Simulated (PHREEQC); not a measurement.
PHREEQC input (ion-association model, phreeqc.dat):

```
SOLUTION 1
  temp 25
  units mol/kgw
  pH 7 charge
  F 0.69148
  N(-3) 0.23018
  Si 0.115
  P 0.042
END
```

Output (species under 1e-12 mol/kgw left out):

```
Initial solution 1.

-----------------------------Solution composition------------------------------

	Elements           Molality       Moles

	F                 6.915e-01   6.915e-01
	N(-3)             2.302e-01   2.302e-01
	P                 4.200e-02   4.200e-02
	Si                1.150e-01   1.150e-01

----------------------------Description of solution----------------------------

                                       pH  =   1.875      Charge balance
                                       pe  =   4.000
    Specific Conductance (µS/cm,  25°C)  = 17589
                        Density (g/cm³)  =   1.01039
                               Volume (L)  =   1.01415
                        Activity of water  =   0.993
                 Ionic strength (mol/kgw)  =   3.616e-01
                       Mass of water (kg)  =   1.000e+00
                 Total alkalinity (eq/kg)  =  -5.033e-01
                       Temperature (°C)  =  25.00
                  Electrical balance (eq)  =  -6.720e-12
 Percent error, 100*(Cat-|An|)/(Cat+|An|)  =  -0.00
                               Iterations  =  11
                                  Total H  = 1.120664e+02
                                  Total O  = 5.567719e+01

----------------------------Distribution of species----------------------------

                                               Log       Log       Log    mole V
   Species          Molality    Activity  Molality  Activity     Gamma  cm³/mol

   H+              1.719e-02   1.333e-02    -1.765    -1.875    -0.110      0.00
   OH-             1.145e-12   7.540e-13   -11.941   -12.123    -0.181     -3.18
   H2O             5.551e+01   9.930e-01     1.744    -0.003     0.000     18.07
F             6.915e-01
   SiF6-2          1.143e-01   2.758e-02    -0.942    -1.559    -0.617     44.72
   HF              5.473e-03   5.949e-03    -2.262    -2.226     0.036     12.50
   F-              4.518e-04   2.976e-04    -3.345    -3.526    -0.181     -0.78
   HF2-            9.294e-06   6.792e-06    -5.032    -5.168    -0.136     22.60
N(-3)         2.302e-01
   NH4+            2.302e-01   1.435e-01    -0.638    -0.843    -0.205     18.33
   NH3             5.643e-09   6.133e-09    -8.248    -8.212     0.036     24.42
P             4.200e-02
   H3PO4           2.360e-02   2.565e-02    -1.627    -1.591     0.036     47.41
   H2PO4-          1.840e-02   1.307e-02    -1.735    -1.884    -0.148     34.16
   HPO4-2          2.522e-07   6.088e-08    -6.598    -7.216    -0.617      8.86
Si            1.150e-01
   SiF6-2          1.143e-01   2.758e-02    -0.942    -1.559    -0.617     44.72
   H4SiO4          7.440e-04   8.086e-04    -3.128    -3.092     0.036     52.08
   H3SiO4-         1.327e-11   8.944e-12   -10.877   -11.048    -0.171     28.51

------------------------------Saturation indices-------------------------------

  Phase               SI** log IAP   log K(298 K,   1 atm)

  Chalcedony        0.47     -3.09   -3.55  SiO2
  H2(g)           -11.80    -14.90   -3.10  H2
  H2O(g)           -1.51     -0.00    1.50  H2O
  NH3(g)          -10.01     -8.21    1.80  NH3
  O2(g)           -59.69    -62.59   -2.89  O2
  Quartz            0.89     -3.09   -3.98  SiO2
  SiO2(a)          -0.37     -3.09   -2.71  SiO2

**For a gas, SI = log10(fugacity). Fugacity = pressure * phi / 1 atm.
  For ideal gases, phi = 1.
```

No solid was allowed to form. Saturation is exceeded, for instance for Quartz (slow to form), Chalcedony (slow to form); the values hold only as long as no solid forms. Complexes and solids missing from the database can't appear. SiF6-2 is the database's only silicon fluoride. Rows of some solids may be left out of the saturation table. The pe isn't typed and stays at its default of 4, so the indices of metals, sulfur and redox gases mean little. The printed conductance leaves out ions that have no diffusion coefficient in the database.
